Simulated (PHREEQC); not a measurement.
PHREEQC input (ion-association model, phreeqc.dat):

```
SOLUTION 1
  temp 20
  pressure 50
  units mol/kgw
  pH 7 charge
  P 0.26
  K 0.52
END
```

Output (species under 1e-12 mol/kgw left out):

```
Initial solution 1.

-----------------------------Solution composition------------------------------

	Elements           Molality       Moles

	K                 5.200e-01   5.200e-01
	P                 2.600e-01   2.600e-01

----------------------------Description of solution----------------------------

                                       pH  =   8.956      Charge balance
                                       pe  =   4.000
    Specific Conductance (µS/cm,  20°C)  = 30881
                        Density (g/cm³)  =   1.03710
                               Volume (L)  =   1.00790
                        Activity of water  =   0.987
                 Ionic strength (mol/kgw)  =   7.094e-01
                       Mass of water (kg)  =   1.000e+00
                 Total alkalinity (eq/kg)  =   2.600e-01
                       Temperature (°C)  =  20.00
                           Pressure (atm)  = 50.00
                  Electrical balance (eq)  =  -4.131e-09
 Percent error, 100*(Cat-|An|)/(Cat+|An|)  =  -0.00
                               Iterations  =   8
                                  Total H  = 1.112725e+02
                                  Total O  = 5.654623e+01

----------------------------Distribution of species----------------------------

                                               Log       Log       Log    mole V
   Species          Molality    Activity  Molality  Activity     Gamma  cm³/mol

   OH-             1.049e-05   6.376e-06    -4.979    -5.195    -0.216     -2.58
   H+              1.464e-09   1.106e-09    -8.834    -8.956    -0.122      0.00
   H2O             5.551e+01   9.873e-01     1.744    -0.006     0.000     18.01
K             5.200e-01
   K+              4.842e-01   3.016e-01    -0.315    -0.521    -0.206      9.69
   KHPO4-          3.583e-02   2.419e-02    -1.446    -1.616    -0.171     39.88
P             2.600e-01
   HPO4-2          2.220e-01   4.286e-02    -0.654    -1.368    -0.714      9.93
   KHPO4-          3.583e-02   2.419e-02    -1.446    -1.616    -0.171     39.88
   H2PO4-          1.106e-03   7.465e-04    -2.956    -3.127    -0.171     34.73
   PO4-3           1.095e-03   1.666e-05    -2.960    -4.778    -1.818    -16.43
   H3PO4           9.475e-11   1.116e-10   -10.023    -9.952     0.071     46.90

------------------------------Saturation indices-------------------------------

  Phase               SI** log IAP   log K(293 K,  50 atm)

  H2(g)           -25.95    -29.07   -3.11  H2
  H2O(g)           -1.62     -0.01    1.62  H2O
  O2(g)           -33.06    -35.95   -2.88  O2

**For a gas, SI = log10(fugacity). Fugacity = pressure * phi / 1 atm.
  For ideal gases, phi = 1.
```

Precipitation was switched off in this run. Caution: at this ionic strength the ion-association model is outside its range; a Pitzer model would be the better tool where its parameters exist. Under pressure, the constants of complexes without a molar volume in the database are unreliable. Rows of some solids may be left out of the saturation table. The pe isn't typed and stays at its default of 4, so the indices of metals, sulfur and redox gases mean little. The printed conductance leaves out ions that have no diffusion coefficient in the database. Solids without a molar volume get a wrong pressure term in the table.
